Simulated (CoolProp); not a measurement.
A single-stage vapour-compression cycle with the fluid: evaporating at 311.15 K (dew point), condensing at 365.15 K (bubble point), superheat 10 K, subcooling 2 K, compressor efficiency 0.9, no pressure losses. The same conditions are run with several fluids, on thermodynamics alone (safety and materials aside).

Model: reference Helmholtz-energy equation of state of each fluid (cyclopentane: Gedanitz 2015; R152A: Outcalt 1996; isopentane: Lemmon 2006; vinyl chloride: Thol 2022; isohexane: Lemmon 2006; fluoroethane (R161): Wu 2012), in CoolProp.

Problem. Rank cyclopentane, R152A, isopentane, vinyl chloride, isohexane, fluoroethane (R161) by cooling COP, highest first.

Solution. cyclopentane (4.38), vinyl chloride (4.10), isohexane (4.03), isopentane (3.94), R152A (3.51), fluoroethane (R161) (3.23)

| fluid | pressure ratio | discharge temperature (K) | refrigerating effect (kJ/kg) | volumetric capacity (kJ/m³) |
|---|---|---|---|---|
| cyclopentane | 4.98 | 375.2 | 306 | 567 |
| R152A | 3.48 | 388.9 | 167 | 4220 |
| isopentane | 4.26 | 365.2 | 223 | 902 |
| vinyl chloride | 3.46 | 397.0 | 234 | 3430 |
| isohexane | 5.36 | 365.2 | 230 | 358 |
| fluoroethane (R161) | 3.19 | 391.9 | 192 | 5470 |

The compression ends wet for: isopentane; isohexane.
